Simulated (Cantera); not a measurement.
A perfectly stirred reactor is fed with C₂H₆ : O₂ : N₂ = 0.0039 : 0.0024 : 1 (molar parts), equivalence ratio 5.7, at 10.0 bar; it is held at 1525 K, and followed from long to short residence time.

Model: GRI-Mech 3.0 (53 species, 325 reactions), integrated in Cantera. GRI-Mech 3.0 stops at C3 and has no aromatics, soot or wall deposition, so with more carbon than oxygen in the feed, carbon stays in small species such as C2H2 where larger ones or solid carbon would form.

One state of this run: x C₂H₆ = 0.000447; x O₂ = 0.00117; x HO₂ = 1.14e-6; x N₂O = 1.13e-8; x NO₂ = 1.07e-10; x H₂O = 0.00107; x O = 1.78e-7. x: mole fraction; the columns are a selection and need not sum to one.

**Question.** Which value of τ (s) does it belong to?
(A) 0.0044
(B) 0.17
(C) 0.00072
(D) 0.0018

**Answer.** C, 0.00072
